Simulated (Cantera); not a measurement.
Cantera with NASA thermochemical tables; ideal gases at 1 bar, condensed phases pure. Values are per mole of reaction as written; species without (g) are pure solids or liquids, kept so even where they would boil at 1 bar.

2 K(g) + COS(g) + 2 O2(g) = K2CO3 + SO2(g), with ΔH° = -1486.6 kJ and ΔS° = -558.7 J/K at 300 K.

Task: How far is the shortcut ΔG° ≈ ΔH°(300 K) − T·ΔS°(300 K) from the full temperature-dependent value at 925, 1125, 1325, 1525, 1725, 1925, 2125, 2325, 2525, 2725, 2925 K?

Result: 
```json
[
 {"T (K)": "925", "shortcut (kJ)": "-969.8", "full (kJ)": "-982.3", "difference (kJ)": "12.5", "difference in log10 K": "-0.71", "condensed phases": "K2CO3(s)"},
 {"T (K)": "1125", "shortcut (kJ)": "-858.0", "full (kJ)": "-880.5", "difference (kJ)": "22.5", "difference in log10 K": "-1.04", "condensed phases": "K2CO3(s)"},
 {"T (K)": "1325", "shortcut (kJ)": "-746.3", "full (kJ)": "-785.3", "difference (kJ)": "39.0", "difference in log10 K": "-1.54", "condensed phases": "K2CO3(l)"},
 {"T (K)": "1525", "shortcut (kJ)": "-634.5", "full (kJ)": "-694.1", "difference (kJ)": "59.6", "difference in log10 K": "-2.04", "condensed phases": "K2CO3(l)"},
 {"T (K)": "1725", "shortcut (kJ)": "-522.8", "full (kJ)": "-605.3", "difference (kJ)": "82.5", "difference in log10 K": "-2.50", "condensed phases": "K2CO3(l)"},
 {"T (K)": "1925", "shortcut (kJ)": "-411.0", "full (kJ)": "-518.5", "difference (kJ)": "107.5", "difference in log10 K": "-2.92", "condensed phases": "K2CO3(l)"},
 {"T (K)": "2125", "shortcut (kJ)": "-299.3", "full (kJ)": "-433.7", "difference (kJ)": "134.4", "difference in log10 K": "-3.30", "condensed phases": "K2CO3(l)"},
 {"T (K)": "2325", "shortcut (kJ)": "-187.5", "full (kJ)": "-350.4", "difference (kJ)": "162.9", "difference in log10 K": "-3.66", "condensed phases": "K2CO3(l)"},
 {"T (K)": "2525", "shortcut (kJ)": "-75.8", "full (kJ)": "-268.7", "difference (kJ)": "192.9", "difference in log10 K": "-3.99", "condensed phases": "K2CO3(l)"},
 {"T (K)": "2725", "shortcut (kJ)": "36.0", "full (kJ)": "-188.2", "difference (kJ)": "224.2", "difference in log10 K": "-4.30", "condensed phases": "K2CO3(l)"},
 {"T (K)": "2925", "shortcut (kJ)": "147.7", "full (kJ)": "-109.0", "difference (kJ)": "256.7", "difference in log10 K": "-4.58", "condensed phases": "K2CO3(l)"}
]
```
The shortcut ignores heat capacities and the phase changes listed.
